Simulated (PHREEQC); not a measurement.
Part of a PHREEQC output (ion-association model, phreeqc.dat) (species under 1e-09 mol/kgw left out):

```
Initial solution 1.

-----------------------------Solution composition------------------------------

	Elements           Molality       Moles

	Cl                2.800e-02   2.800e-02
	Cu(2)             3.400e-02   3.400e-02
	N(5)              4.300e-02   4.300e-02
	Na                2.800e-02   2.800e-02
	S(6)              3.400e-02   3.400e-02

----------------------------Description of solution----------------------------

                                       pH  =   1.646      Charge balance
                                       pe  =   4.000
    Specific Conductance (µS/cm,  40°C)  = 22853
                        Density (g/cm³)  =   0.99984
                               Volume (L)  =   1.00993
                        Activity of water  =   0.997
                 Ionic strength (mol/kgw)  =   1.449e-01
                       Mass of water (kg)  =   1.000e+00
                 Total alkalinity (eq/kg)  =  -4.300e-02
                       Temperature (°C)  =  40.00
                  Electrical balance (eq)  =   4.033e-13
 Percent error, 100*(Cat-|An|)/(Cat+|An|)  =   0.00
                               Iterations  =   9
                                  Total H  = 1.110554e+02
                                  Total O  = 5.577122e+01

----------------------------Distribution of species----------------------------

                                               Log       Log       Log    mole V
   Species          Molality    Activity  Molality  Activity     Gamma  cm³/mol

   H+              2.804e-02   2.261e-02    -1.552    -1.646    -0.093      0.00
   H2O             5.551e+01   9.968e-01     1.744    -0.001     0.000     18.16
Cl            2.800e-02
   Cl-             2.668e-02   1.958e-02    -1.574    -1.708    -0.134     18.65
   CuCl+           1.293e-03   9.525e-04    -2.888    -3.021    -0.133     -2.08
   CuCl2           1.130e-05   1.169e-05    -4.947    -4.932     0.014     45.31
   CuCl3-          1.419e-09   1.046e-09    -8.848    -8.981    -0.133     (0)
Cu(2)         3.400e-02
   Cu+2            2.558e-02   8.982e-03    -1.592    -2.047    -0.454    -25.99
   CuSO4           7.119e-03   7.360e-03    -2.148    -2.133     0.014     14.62
   CuCl+           1.293e-03   9.525e-04    -2.888    -3.021    -0.133     -2.08
   CuCl2           1.130e-05   1.169e-05    -4.947    -4.932     0.014     45.31
   CuOH+           5.374e-09   3.959e-09    -8.270    -8.402    -0.133     (0)
   CuCl3-          1.419e-09   1.046e-09    -8.848    -8.981    -0.133     (0)
N(5)          4.300e-02
   NO3-            4.300e-02   3.081e-02    -1.367    -1.511    -0.145     31.00
Na            2.800e-02
   Na+             2.745e-02   2.083e-02    -1.561    -1.681    -0.120     -0.40
   NaSO4-          5.464e-04   4.157e-04    -3.263    -3.381    -0.119     16.38
S(6)          3.400e-02
   HSO4-           1.496e-02   1.130e-02    -1.825    -1.947    -0.122     41.37
   SO4-2           1.138e-02   3.637e-03    -1.944    -2.439    -0.495     17.29
   CuSO4           7.119e-03   7.360e-03    -2.148    -2.133     0.014     14.62
   NaSO4-          5.464e-04   4.157e-04    -3.263    -3.381    -0.119     16.38

------------------------------Saturation indices-------------------------------

  Phase               SI** log IAP   log K(313 K,   1 atm)

  H2(g)           -11.38    -14.50   -3.13  H2
  H2O(g)           -1.14     -0.00    1.14  H2O
  Halite           -4.97     -3.39    1.58  NaCl
  O2(g)           -55.78    -58.77   -2.98  O2

**For a gas, SI = log10(fugacity). Fugacity = pressure * phi / 1 atm.
  For ideal gases, phi = 1.
```

Question: What share of the Na does its main species hold, and what mean charge does dissolved Na carry?

Answer: Na+ holds 98 % of the Na; over all its species the charge per Na is 0.96.

Precipitation was switched off in this run. Complexes and solids missing from the database can't appear. Away from 25 °C the constants follow the database's enthalpies or fits; those with neither stay at their 25 °C values. Rows of some solids may be left out of the saturation table. The pe isn't typed and stays at its default of 4, so the indices of metals, sulfur and redox gases mean little. Solids whose constants lack an enthalpy keep their 25 °C log K in the table.
